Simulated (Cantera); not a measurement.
An isothermal, constant-pressure homogeneous reactor starts with C2H4 : O2 : N2 = 0.015 : 0.015 : 1 (molar parts), at 948 K and 5.00 bar.

Cantera simulation using GRI-Mech 3.0 (53 species, 325 reactions); the numbers are that mechanism's predictions, not measurements. GRI-Mech 3.0 was tuned for natural gas; its chemistry of ethylene as a main component is partial and can be far from experiment. Below about 1000 K GRI-Mech 3.0 lacks low-temperature oxidation paths.

x: mole fraction; the columns are a selection and need not sum to one.

```json
[
 {"t (s)": "0.000800", "x C2H4": "0.0146", "x O2": "0.0146", "x H2": "1.57e-11", "x CH2O": "<1e-12", "x CH2CO": "<1e-12"},
 {"t (s)": "0.00213", "x C2H4": "0.0146", "x O2": "0.0146", "x H2": "4.16e-11", "x CH2O": "<1e-12", "x CH2CO": "<1e-12"},
 {"t (s)": "0.00566", "x C2H4": "0.0146", "x O2": "0.0146", "x H2": "1.11e-10", "x CH2O": "<1e-12", "x CH2CO": "<1e-12"},
 {"t (s)": "0.0150", "x C2H4": "0.0146", "x O2": "0.0146", "x H2": "2.94e-10", "x CH2O": "<1e-12", "x CH2CO": "<1e-12"},
 {"t (s)": "0.0400", "x C2H4": "0.0146", "x O2": "0.0146", "x H2": "7.83e-10", "x CH2O": "<1e-12", "x CH2CO": "<1e-12"},
 {"t (s)": "0.106", "x C2H4": "0.0146", "x O2": "0.0146", "x H2": "2.08e-9", "x CH2O": "<1e-12", "x CH2CO": "<1e-12"},
 {"t (s)": "0.283", "x C2H4": "0.0146", "x O2": "0.0146", "x H2": "5.54e-9", "x CH2O": "<1e-12", "x CH2CO": "<1e-12"},
 {"t (s)": "0.752", "x C2H4": "0.0146", "x O2": "0.0146", "x H2": "1.47e-8", "x CH2O": "3.45e-12", "x CH2CO": "3.38e-12"},
 {"t (s)": "2.00", "x C2H4": "0.0146", "x O2": "0.0146", "x H2": "3.92e-8", "x CH2O": "1.81e-10", "x CH2CO": "1.79e-10"},
 {"t (s)": "5.32", "x C2H4": "0.00547", "x O2": "7.81e-7", "x H2": "0.00186", "x CH2O": "0.000124", "x CH2CO": "0.000608"},
 {"t (s)": "14.1", "x C2H4": "0.00547", "x O2": "?", "x H2": "0.00185", "x CH2O": "?", "x CH2CO": "?"},
 {"t (s)": "37.6", "x C2H4": "0.00547", "x O2": "2.13e-12", "x H2": "0.00177", "x CH2O": "8.07e-6", "x CH2CO": "0.000293"},
 {"t (s)": "100", "x C2H4": "0.00547", "x O2": "<1e-12", "x H2": "0.00165", "x CH2O": "4.03e-7", "x CH2CO": "7.62e-5"}
]
```

### Question
Some entries are withheld; supply them.

### Answer

- 14.1, x O2: 1.50e-8
- 14.1, x CH2O: 5.25e-5
- 14.1, x CH2CO: 0.000491
